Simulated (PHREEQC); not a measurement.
Synthetic water in mg/L, 25 °C, pH 6.88, pe -1.2:

```csv
constituent,mg/L
Na,33
K,15.7
Ca,15.6
Mg,11.6
Cl,110
S(6) as SO4,18.2
Alkalinity as HCO3,67.1
Ba,0.6
Li,0.065
Sr,0.143
Zn,1.14
```

Valence states are taken as typed.

Equilibrium calculation in PHREEQC: ion-association model, wateq4f.dat.

Precipitation was switched off in this run.

### Question
Order these C species by the share of C that they hold, largest first: MgHCO3+, HCO3-, ZnHCO3+, CaHCO3+, CO2.

### Answer
HCO3- (78 %), CO2 (21 %), MgHCO3+ (0.31 %), CaHCO3+ (0.28 %), ZnHCO3+ (0.11 %)

The pH is 6.88 and the ionic strength 0.00509 mol/kgw. Examples of supersaturated solids here: Barite. Others may be too.
